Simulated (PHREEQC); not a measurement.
Solution (25 °C): 0.038 mol/kgw H3AsO4, 0.00018 mol/kgw NaHCO3 and 0.00043 mol/kgw FeCl3. Closed to the air; pH follows from the charge balance.

All values are PHREEQC results (ion-association model, wateq4f.dat), not measurements.

No solid was allowed to form.

Q: Estimate the pH, ionic strength.

A: pH 1.95; ionic strength 0.0150 mol/kgw.

Q: In which forms is Fe present?

A: Fe+3 72 %, FeOH+2 26 %, FeCl+2 1.5 %, Fe(OH)2+ 0.5 % of the Fe.

Saturation is exceeded, for instance for Hematite (slow to form), Goethite (slow to form); the values hold only as long as no solid forms. Species that the database lacks are ignored. The database's scorodite may be far more soluble than the real mineral, and it has no iron arsenate complexes; the constant wasn't checked at its source.
